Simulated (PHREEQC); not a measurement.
Geothermal or formation water (model solution)

Model water analysis in mmol/kgw, 45 °C, pH 7.11:

```
constituent           mmol/kgw
--------------------  --------
Na                         358
K                         60.5
Ca                        4.66
Mg                        3.68
Cl                         393
S(6)                      20.7
Alkalinity (meq/kgw)    0.0213
Li                        10.5
Sr                        0.23
Ba                        0.02
Si                       0.204
```

Valence states are taken as typed.

Model: Pitzer model, pitzer.dat, run in PHREEQC.

```json
{
  "ionic_strength": "0.470 mol/kgw",
  "activity_of_water": "0.986",
  "specific_conductance": "59000 µS/cm",
  "density": "1.009 g/cm³",
  "osmotic_coefficient": "0.905",
  "charge_balance_error": "1.3 %"
}
```

```
species  molality  activity   log γ
-------  --------  --------  ------
Cl-         0.393     0.256  -0.186
Na+         0.358     0.250  -0.156
K+         0.0605    0.0401  -0.179
SO4-2      0.0207   0.00256  -0.908
Li+        0.0105   0.00780  -0.129
Ca+2      0.00466  0.000959  -0.687
Mg+2      0.00368  0.000832  -0.646
Sr+2     0.000230   4.79e-5  -0.681
H4SiO4   0.000203  0.000211   0.018
Ba+2      2.00e-5   3.63e-6  -0.741
HCO3-     1.90e-5   1.25e-5  -0.182
CO2       1.74e-6   1.87e-6   0.030
H3SiO4-   1.38e-6   7.41e-7  -0.271
```

Precipitation was switched off in this run. Saturation is exceeded, for instance for Barite; the values hold only as long as no solid forms. Constants without temperature data keep their 25 °C values here.
